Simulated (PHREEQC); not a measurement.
**Nickel, zinc or cadmium bath (model solution)**

Make-up at 25 °C: 1 mmol/kgw ZnSO4, 0.28 mmol/kgw NaCl and 28 mmol/kgw MnSO4. Closed to the air; pH follows from the charge balance.

Computed with PHREEQC (ion-association model, wateq4f.dat).

Each row changes one thing in this solution. No solid was allowed to form.

```tsv
case	pH	ionic strength (mol/kgw)	SO4-2 (mol/kgw)	Mn+2 (mol/kgw)	MnSO4 (mol/kgw)	Zn+2 (mol/kgw)	SI of Zincite(c) (ZnO)
as made	6.28	0.0736	0.0183	0.0178	0.0102	0.000534	-2.22
temperature from 25 to 75 °C	5.71	0.0582	0.0144	0.0140	0.0140	0.000527	-1.07
0.038 mol/kgw SrCl2 added	6.13	0.169	0.0147	0.0204	0.00549	0.000681	-2.51
NaCl from 0.00028 to 0.0028 mol/kgw	…	0.0764	0.0183	0.0179	0.0100	0.000538	…
```

**Question.** Complete the blanks.

**Answer.** 
- NaCl from 0.00028 to 0.0028 mol/kgw, pH: 6.27
- NaCl from 0.00028 to 0.0028 mol/kgw, SI of Zincite(c) (ZnO): -2.23

Species that the database lacks are ignored. Some of these states are supersaturated (in Celestite, for instance). Away from 25 °C the constants follow the database's enthalpies or fits; those with neither stay at their 25 °C values.
